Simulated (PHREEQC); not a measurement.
Part of a PHREEQC output (ion-association model, wateq4f.dat) (species under 1e-09 mol/kgw left out):

```
Initial solution 1.

-----------------------------Solution composition------------------------------

	Elements           Molality       Moles

	Cl                4.200e-03   4.200e-03
	Mn(2)             1.400e-02   1.400e-02
	Na                9.400e-02   9.400e-02
	S(6)              6.370e-02   6.370e-02
	Zn                2.100e-03   2.100e-03

----------------------------Description of solution----------------------------

                                       pH  =   2.765      Charge balance
                                       pe  =   4.000
                        Activity of water  =   0.997
                 Ionic strength (mol/kgw)  =   1.610e-01
                       Mass of water (kg)  =   1.000e+00
                 Total alkalinity (eq/kg)  =  -5.400e-03
                       Temperature (°C)  =  25.00
                  Electrical balance (eq)  =   1.419e-12
 Percent error, 100*(Cat-|An|)/(Cat+|An|)  =   0.00
                               Iterations  =  10
                                  Total H  = 1.110178e+02
                                  Total O  = 5.576102e+01

----------------------------Distribution of species----------------------------

                                               Log       Log       Log    mole V
   Species          Molality    Activity  Molality  Activity     Gamma  cm³/mol

   H+              2.133e-03   1.719e-03    -2.671    -2.765    -0.094      0.00
   H2O             5.551e+01   9.972e-01     1.744    -0.001     0.000     18.07
Cl            4.200e-03
   Cl-             4.154e-03   3.026e-03    -2.382    -2.519    -0.138     (0)
   MnCl+           4.267e-05   3.212e-05    -4.370    -4.493    -0.123     (0)
   ZnCl+           3.150e-06   2.314e-06    -5.502    -5.636    -0.134     (0)
   MnCl2           4.089e-08   4.243e-08    -7.388    -7.372     0.016     (0)
   ZnCl2           7.064e-09   7.331e-09    -8.151    -8.135     0.016     (0)
Mn(2)         1.400e-02
   Mn+2            7.465e-03   2.606e-03    -2.127    -2.584    -0.457     (0)
   MnSO4           6.492e-03   6.737e-03    -2.188    -2.172     0.016     (0)
   MnCl+           4.267e-05   3.212e-05    -4.370    -4.493    -0.123     (0)
   MnCl2           4.089e-08   4.243e-08    -7.388    -7.372     0.016     (0)
Na            9.400e-02
   Na+             8.765e-02   6.620e-02    -1.057    -1.179    -0.122     (0)
   NaSO4-          6.352e-03   4.823e-03    -2.197    -2.317    -0.120     (0)
S(6)          6.370e-02
   SO4-2           4.596e-02   1.454e-02    -1.338    -1.837    -0.500     (0)
   MnSO4           6.492e-03   6.737e-03    -2.188    -2.172     0.016     (0)
   NaSO4-          6.352e-03   4.823e-03    -2.197    -2.317    -0.120     (0)
   HSO4-           3.267e-03   2.430e-03    -2.486    -2.614    -0.128     (0)
   ZnSO4           9.330e-04   9.682e-04    -3.030    -3.014     0.016     (0)
   Zn(SO4)2-2      3.500e-04   1.144e-04    -3.456    -3.942    -0.486     (0)
Zn            2.100e-03
   ZnSO4           9.330e-04   9.682e-04    -3.030    -3.014     0.016     (0)
   Zn+2            8.138e-04   2.841e-04    -3.089    -3.547    -0.457     (0)
   Zn(SO4)2-2      3.500e-04   1.144e-04    -3.456    -3.942    -0.486     (0)
   ZnCl+           3.150e-06   2.314e-06    -5.502    -5.636    -0.134     (0)
   ZnCl2           7.064e-09   7.331e-09    -8.151    -8.135     0.016     (0)

------------------------------Saturation indices-------------------------------

  Phase               SI** log IAP   log K(298 K,   1 atm)

  Bianchite        -3.63     -5.39   -1.76  ZnSO4:6H2O
  Birnessite      -27.13     16.47   43.60  MnO2
  Goslarite        -3.43     -5.39   -1.96  ZnSO4:7H2O
  H2(g)           -13.53    -16.68   -3.15  H2
  H2O(g)           -1.51     -0.00    1.51  H2O
  Halite           -5.28     -3.70    1.58  NaCl
  Hausmannite     -38.67     22.36   61.03  Mn3O4
  Manganite       -15.63      9.71   25.34  MnOOH
  Mirabilite       -3.09     -4.21   -1.11  Na2SO4:10H2O
  MnCl2:4H2O      -10.34     -7.63    2.71  MnCl2:4H2O
  MnSO4            -7.09     -4.42    2.67  MnSO4
  Nsutite         -26.09     16.47   42.56  MnO2
  O2(g)           -56.13    -59.02   -2.89  O2
  Pyrochroite     -12.26      2.94   15.20  Mn(OH)2
  Pyrolusite      -24.91     16.47   41.38  MnO2
  Thenardite       -4.02     -4.20   -0.18  Na2SO4
  Zincite(c)       -9.16      1.98   11.14  ZnO
  Zincosite        -8.39     -5.38    3.01  ZnSO4
  Zn(OH)2-a       -10.47      1.98   12.45  Zn(OH)2
  Zn(OH)2-b        -9.77      1.98   11.75  Zn(OH)2
  Zn(OH)2-c       -10.22      1.98   12.20  Zn(OH)2
  Zn(OH)2-e        -9.52      1.98   11.50  Zn(OH)2
  Zn(OH)2-g        -9.73      1.98   11.71  Zn(OH)2
  Zn2(OH)2SO4     -10.90     -3.40    7.50  Zn2(OH)2SO4
  Zn2(OH)3Cl      -16.52     -1.32   15.20  Zn2(OH)3Cl
  Zn3O(SO4)2      -27.81     -8.79   19.02  ZnO:2ZnSO4
  Zn4(OH)6SO4     -27.84      0.56   28.40  Zn4(OH)6SO4
  Zn5(OH)8Cl2     -39.16     -0.66   38.50  Zn5(OH)8Cl2
  ZnCl2           -15.61     -8.58    7.03  ZnCl2
  ZnMetal         -37.30    -11.55   25.76  Zn
  ZnO(a)           -9.33      1.98   11.31  ZnO
  ZnSO4:H2O        -4.82     -5.39   -0.57  ZnSO4:H2O

**For a gas, SI = log10(fugacity). Fugacity = pressure * phi / 1 atm.
  For ideal gases, phi = 1.
```

Problem. What share of the Zn does its main species hold, and what mean charge does dissolved Zn carry?

Solution. ZnSO4 holds 44 % of the Zn; over all its species the charge per Zn is 0.44.

No solid was allowed to form. Complexes and solids missing from the database can't appear. Rows of some solids may be left out of the saturation table. The pe isn't typed and stays at its default of 4, so the indices of metals, sulfur and redox gases mean little.
